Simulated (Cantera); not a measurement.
Cantera run, input and output.

```python
import numpy as np
import cantera as ct

gas = ct.Solution("gri30.yaml")
gas.TPX = 675, 230000, {'C2H6': 1, 'O2': 2.33, 'N2': 7}
flame = ct.FreeFlame(gas, width=0.022)
flame.set_refine_criteria(ratio=3, slope=0.08, curve=0.16)
flame.transport_model = "mixture-averaged"
flame.solve(loglevel=0, auto=True)
z, T = flame.grid, flame.T
thick = (T[-1] - T[0]) / np.gradient(T, z).max()
show = ['C2H6', 'O2', 'CH3', 'CH2O', 'CH4', 'NO']
print(f"laminar burning velocity  {flame.velocity[0] * 100:.3f} cm/s")
print(f"burnt temperature         {T[-1]:.1f} K")
print(f"thermal thickness         {thick * 1e3:.4f} mm")
print(f"grid points               {len(z)}")
z0 = z[flame.heat_release_rate.argmax()]
print(f"{'z/mm':>9s}{'T/K':>9s}{'u/(m/s)':>9s}" + "".join(f"{s:>11s}" for s in show))
rows = []
for k in (-3, -2, -1.5, -1, -0.5, -0.25, 0, 0.25, 0.5, 1, 2, 4, 8):
    zz = z0 + k * thick
    rows.append([k * thick, np.interp(zz, z, T), np.interp(zz, z, flame.velocity),
                 *(np.interp(zz, z, flame.X[gas.species_index(s)]) for s in show)])
    print(f"{rows[-1][0] * 1e3:9.3f}{rows[-1][1]:9.1f}{rows[-1][2]:9.3f}" + "".join(f"{x:11.3e}" for x in rows[-1][3:]))
```

It prints:

```
laminar burning velocity  131.310 cm/s
burnt temperature         2399.5 K
thermal thickness         0.1458 mm
grid points               148
     z/mm      T/K  u/(m/s)       C2H6         O2        CH3       CH2O        CH4         NO
   -0.437    675.6    1.321  9.634e-02  2.244e-01  5.801e-10  1.057e-06  7.500e-06  1.530e-09
   -0.292    678.4    1.334  9.569e-02  2.226e-01  3.892e-09  6.882e-06  3.886e-05  8.764e-09
   -0.219    689.7    1.368  9.468e-02  2.197e-01  2.737e-08  3.658e-05  1.521e-04  4.031e-08
   -0.146    766.2    1.548  9.038e-02  2.087e-01  1.240e-06  3.364e-04  8.672e-04  3.475e-07
   -0.073   1191.4    2.526  5.955e-02  1.569e-01  5.172e-04  2.652e-03  5.004e-03  4.604e-06
   -0.036   1603.9    3.538  2.212e-02  1.033e-01  3.811e-03  2.719e-03  8.712e-03  1.193e-05
    0.000   1976.2    4.494  1.450e-03  5.014e-02  5.018e-03  8.656e-04  6.813e-03  2.479e-05
    0.036   2187.2    5.017  1.606e-05  1.969e-02  2.261e-03  2.409e-04  2.317e-03  4.647e-05
    0.073   2276.3    5.225  6.184e-07  7.324e-03  8.861e-04  8.780e-05  6.893e-04  7.260e-05
    0.146   2328.5    5.334  1.151e-08  1.213e-03  1.458e-04  1.434e-05  9.675e-05  1.174e-04
    0.292   2349.3    5.369  3.435e-11  2.172e-04  8.162e-06  7.750e-07  5.652e-06  1.652e-04
    0.583   2364.2    5.397  1.270e-14  1.319e-04  1.392e-07  2.005e-08  1.093e-07  1.966e-04
    1.166   2379.2    5.426  7.477e-18  8.088e-05  1.165e-09  8.366e-09  1.090e-09  2.096e-04
```

Detailed kinetics in Cantera: GRI-Mech 3.0 (53 species, 325 reactions). Burning velocities carry a grid error of a few per cent, more on coarse grids.
